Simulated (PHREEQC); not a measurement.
Predominance of Ca at 25 °C: total Ca 4e-05 mol/kgw, Cl 0.0023, in an inert sodium salt; pH is set by adding NaOH or an inert acid, and the ionic strength runs from 0.11 to 0.53 mol/kgw over the map. No CO2 enters from the air. The second axis is log10 of total P in mol/kgw; Ca is present as Ca, under 0.21 atm of O2. Only these solids could form: Portlandite, Hydroxyapatite.  Each point names the form that holds most of the Ca.

Model: ion-association model, wateq4f.dat, run in PHREEQC.

```
log total P | pH from 2 to 12 in steps of 0.83
  -1.2 | AAAAAACBBBBBB
 -1.62 | AAAAAAABBBBBB
 -2.03 | AAAAAAABBBBBB
 -2.45 | AAAAAAAABBBBB
 -2.87 | AAAAAAAABBBBB
 -3.28 | AAAAAAAABBBBB
  -3.7 | AAAAAAAAABBBB
 -4.12 | AAAAAAAAABBBB
 -4.53 | AAAAAAAAABBBB
 -4.95 | AAAAAAAAAAAAA
 -5.37 | AAAAAAAAAAAAA
 -5.78 | AAAAAAAAAAAAA
  -6.2 | AAAAAAAAAAAAA
```

Key: A = Ca+2, B = Hydroxyapatite (solid), C = CaHPO4 (aq).

Phases and species missing from the database can't appear, and slow reactions may keep a real system off this map. H3PO4, which wateq4f.dat lacks, is added to it with the constant of phreeqc.dat.
